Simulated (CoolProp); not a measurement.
The fluid at 298.15 K and 0.00566 MPa is throttled through a valve to 0.00104 MPa with no heat exchange. The same conditions are run with several fluids, on thermodynamics alone (safety and materials aside).

The numbers come from the reference Helmholtz-energy equation of state of each fluid (isohexane: Lemmon 2006; cyclopropane: Polt 1992; fluorine: de Reuck 1990; R1234ze(E): Thol 2016; ammonia: Gao 2020) in CoolProp. The equations of Platzer and Polt are older, rougher fits.

| fluid | temperature change (K) | final density (kg/m³) |
|---|---|---|
| isohexane | -0.2 | 0.0362 |
| cyclopropane | -0.1 | 0.0177 |
| fluorine | -0.0 | 0.0159 |
| R1234ze(E) | -0.1 | 0.0479 |
| ammonia | -0.1 | 0.00715 |
